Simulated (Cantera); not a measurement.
Charge: 1 mol Si3N4, 3.2 mol CO2, 590 mol N2, equilibrated at 1350 K and 0.0133 bar.

Cantera equilibrium calculation (NASA polynomials, part measured and part estimated; ideal gas, pure solids and liquids). Candidate condensed phases: C, Si, SiC, SiO2, Si2N2O, Si3N4; 34 gas species. Mutual solubility and eutectic melting of coexisting phases are not modelled. The tables hold silica as quartz up to 1696 K and as liquid above; real silica turns to tridymite and cristobalite and melts near 1996 K. The numbers say what is thermodynamically allowed, not how fast it happens.

Base state: N2 0.995, CO 0.00538 (mole fractions); condensed: SiO2(β-quartz) + Si2N2O(s).

Q: What changes in the equilibrium state with this change: Si3N4 replaced by SiC?

A: 
```csv
species,before,after
N2,0.995,0.993
CO,0.00538,0.00673
CO2,3.50e-7,0.000337
"SiO2(β-quartz), mol",1.13,1.000
"Si2N2O(s), mol",0.932,0
```

Q: What changes in the equilibrium state with this change: CO2 from 3.2 to 0.5 mol?

A: 
```json
[
 {"species": "N2", "before": "0.995", "after": "1.000"},
 {"species": "CO", "before": "0.00538", "after": "8.56e-5"},
 {"species": "SiO2(β-quartz), mol", "before": "1.13", "after": "0"},
 {"species": "Si2N2O(s), mol", "before": "0.932", "after": "0.949"},
 {"species": "C(graphite), mol", "before": "0", "after": "0.449"},
 {"species": "Si3N4(s), mol", "before": "0", "after": "0.367"}
]
```
